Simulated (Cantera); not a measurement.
An adiabatic, constant-pressure homogeneous reactor starts with 6.65 % C3H8, 19.5 % O2, 73.8 % N2, at 1575 K and 3750 Torr.

Detailed kinetics in Cantera: GRI-Mech 3.0 (53 species, 325 reactions). GRI-Mech 3.0 was tuned for natural gas; its chemistry of propane as a main component is partial and can be far from experiment.

### Question
Predict: time of steepest temperature rise; temperature at 3.00 s; equilibrium temperature; x(O2) at 3.00 s; x(H2O2) at 3.00 s; x(HCO) at 3.00 s; x(CH2O) at 3.00 s.

### Answer
| Property | Value |
|---|---|
| time of steepest temperature rise | 16.6 µs |
| temperature at 3.00 s | 2809 K |
| equilibrium temperature | 2809 K |
| x(O2) at 3.00 s | 0.000207 (gas-phase equilibrium 0.000207) |
| x(H2O2) at 3.00 s | 5.07e-8 (gas-phase equilibrium 5.07e-8) |
| x(HCO) at 3.00 s | 7.26e-7 (gas-phase equilibrium 7.26e-7) |
| x(CH2O) at 3.00 s | 2.40e-8 (gas-phase equilibrium 2.40e-8) |
